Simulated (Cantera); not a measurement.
Cantera with NASA thermochemical tables; ideal gases at 1 bar, condensed phases pure. Values are per mole of reaction as written; species without (g) are pure solids or liquids, kept so even where they would boil at 1 bar. NbO: taken at fixed stoichiometry.

**Question.** Between 300 and 1225 K, where is each reaction favourable under standard conditions?
- 3 H2O2(g) + 2 NbO → 3 H2O(g) + Nb2O5
- Nb2O5 → O(g) + 2 NbO2

**Answer.** 
- 3 H2O2(g) + 2 NbO → 3 H2O(g) + Nb2O5: ΔG° is -1349 kJ at 300 K and -1278 kJ at 1225 K; it stays negative (K > 1). ΔH° is -1364 kJ and ΔS° -70 J/K at 1225 K.
- Nb2O5 → O(g) + 2 NbO2: ΔG° is 519 kJ at 300 K and 391 kJ at 1225 K; it stays positive (K < 1). ΔH° is 576 kJ and ΔS° 152 J/K at 1225 K.
